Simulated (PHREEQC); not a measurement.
Predominance of Ag at 25 °C: total Ag 2e-05 mol/kgw, Cl 0.00032, F 0.00042, in an inert sodium salt; pH is set by adding NaOH or an inert acid, and the ionic strength runs from 0.10 to 0.25 mol/kgw over the map. No CO2 enters from the air. The second axis is pe, inside the stability field of water, with full redox equilibrium. Only these solids could form: Cerargyrite, Ag2O, AgMetal.  Each point names the form that holds most of the Ag.

All values are PHREEQC results (ion-association model, wateq4f.dat), not measurements.

**Question.** Which form predominates at each of these points? (1) pH 10, pe -1 (Eh -0.06 V); (2) pH 1, pe 9.5 (Eh 0.56 V); (3) pH 10, pe -4 (Eh -0.24 V); (4) pH 8, pe 11 (Eh 0.65 V).

**Answer.** (1) AgMetal (solid); (2) Cerargyrite (solid); (3) AgMetal (solid); (4) Cerargyrite (solid).

Phases and species missing from the database can't appear, and slow reactions may keep a real system off this map.  Bromine and chlorine redox is not in the database.
